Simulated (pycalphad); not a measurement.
Computed with pycalphad from the COST 507 light-alloy database (1999), at 1 atm. These are 1990s assessments: newer ones move some temperatures and phases. Amounts are mole fractions of atoms.

Give the equilibrium state of Al-2.09Si-0.29C (at.%) at 1775 K.


```
T = 1775.00 K, P = 101325 Pa, N = 1 mol of atoms
G = -108494 J/mol, H = 56311 J/mol, S = 92.85 J/(mol K)  (SER reference)
chemical potentials (J/mol): Al -107823, Si -145428, C -68182
phase             fraction      x(Al)      x(Si)       x(C)
LIQUID              0.9994     0.9764     0.0209     0.0027
AL4C3               0.0006     0.5704     0.0010     0.4286
```

Give the equilibrium state of Al-2.09Si-0.29C (at.%) at 725 K.

FCC_A1, fraction 0.978, with 0.47 Si, <0.01 C at.%; DIAMOND_A4, fraction 0.016, with >99.99 Si, <0.01 C at.%; AL4SIC4, fraction 0.007, with 11.1 Si, 44.4 C at.%.

Database names, with the compositions (at.%) that they take in these runs: AL4C3: Al 57 C 43; AL4SIC4: Al 44 C 44 Si 11. FCC_A1 is fcc; DIAMOND_A4 is diamond (Si).
